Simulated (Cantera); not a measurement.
A perfectly stirred reactor is fed with C₂H₄ : O₂ : N₂ = 1 : 6.12 : 23 (molar parts), equivalence ratio 0.49, at 7500 Torr; it is adiabatic with a 698 K inlet, and is followed from long to short residence time, starting on the burning branch (τ in s: 0.059, 0.023, 0.009, 0.0035, 0.0014, 0.00054, 0.00021, 8.2e-05, 3.2e-05).

Model: GRI-Mech 3.0 (53 species, 325 reactions), integrated in Cantera. GRI-Mech 3.0 was tuned for natural gas; its chemistry of ethylene as a main component is partial and can be far from experiment.

x: mole fraction; the columns are a selection and need not sum to one.

```
τ (s)    T (K)    x C₂H₄   x O₂     x C₂H      x CO    x HCO    x N₂O      x H₂
-------  -----  --------  -----  --------  --------  -------  -------  --------
0.059     1904   1.96e-6  0.103  7.41e-10  0.000115  1.74e-9      ___   1.28e-5
0.023     1903   4.30e-6  0.103   1.66e-9  0.000213  4.49e-9      ___   1.79e-5
0.0090    1900   8.68e-6  0.104   3.41e-9  0.000408  1.16e-8      ___   2.84e-5
0.0035    1895   1.65e-5  0.104   6.54e-9  0.000786  3.07e-8      ___   4.88e-5
0.0014    1888   2.99e-5  0.104   1.15e-8   0.00147  8.04e-8      ___   8.53e-5
0.00054   1873   5.44e-5  0.105   1.92e-8   0.00283  2.23e-7  4.19e-6  0.000154
0.00021   1847  0.000100  0.106   2.95e-8   0.00541  6.20e-7  4.25e-6  0.000274
8.2e-5    1798  0.000200  0.108   4.02e-8    0.0104  1.74e-6      ___  0.000483
3.2e-5    1686  0.000584  0.116   4.20e-8    0.0220  4.93e-6      ___  0.000947
```

Task: Some entries are withheld; supply them.

Result: 
- 0.059, x N₂O: 9.05e-7
- 0.023, x N₂O: 1.17e-6
- 0.0090, x N₂O: 1.66e-6
- 0.0035, x N₂O: 2.47e-6
- 0.0014, x N₂O: 3.43e-6
- 8.2e-5, x N₂O: 3.58e-6
- 3.2e-5, x N₂O: 2.06e-6
